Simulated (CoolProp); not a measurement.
The fluid at 374.85 K and 1.27 MPa (stagnation) flows isentropically through a choked orifice. The same conditions are run with several fluids, on thermodynamics alone (safety and materials aside).

Values from CoolProp's reference Helmholtz-energy equation of state of each fluid (R1234ze(E): Thol 2016; ethane: Bücker 2006; hydrogen sulfide: Lemmon 2006; R142b: Lemmon 2006; propylene: Lemmon 2013).

| fluid | throat to inlet pressure ratio | mass flux (kg/(m² s)) | throat temperature (K) |
|---|---|---|---|
| R1234ze(E) | 0.604 | 5030 | 357.6 |
| ethane | 0.574 | 2570 | 345.7 |
| hydrogen sulfide | 0.544 | 2880 | 322.8 |
| R142b | 0.602 | 4790 | 354.4 |
| propylene | 0.587 | 3050 | 350.7 |
